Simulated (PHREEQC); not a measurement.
Solution (29 °C): 0.0072 mol/kgw Na2HAsO4, 0.073 mol/kgw Na2CO3, 8.7e-05 mol/kgw NaBF4 and 0.0042 mol/kgw HNO3. Closed to the air; pH follows from the charge balance.

Model: ion-association model, wateq4f.dat, run in PHREEQC.

Each row changes one thing in this solution. No solid was allowed to form.

```tsv
case	pH	ionic strength (mol/kgw)	Na+ (mol/kgw)	CO3-2 (mol/kgw)	NaCO3- (mol/kgw)	HCO3- (mol/kgw)	SI of Nahcolite (NaHCO3)	SI of Natron (Na2CO3:10H2O)
as made	10.60	0.174	0.129	0.0339	0.0317	0.00713	-2.77	-2.85
HNO3 left out	10.83	0.176	0.127	0.0355	0.0329	0.00442	-2.99	-2.84
diluted 100-fold with water	10.30	0.00206	0.00159	0.000387	1.15e-5	0.000331	-5.81	-7.98
NaBF4 from 8.7e-05 to 9.57e-05 mol/kgw	10.60	0.174	0.129	0.0339	0.0317	0.00715	-2.77	-2.85
temperature from 29 to 45 °C	10.34	0.152	0.118	0.0231	0.0424	0.00722	-2.94	-3.66
temperature from 29 to 5 °C	11.03	0.209	0.145	0.0508	0.0147	0.00718	-2.49	-1.60
diluted 10-fold with water	10.69	0.0210	0.0151	0.00497	0.000981	0.00134	-4.30	-5.15
diluted 2-fold with water	10.69	0.0939	0.0680	0.0202	0.0121	0.00407	-3.25	-3.50
```

At this temperature some constants are extrapolated from 25 °C, and those without enthalpy data are left unchanged. Real BF4- forms and hydrolyses slowly; the run takes it at equilibrium.
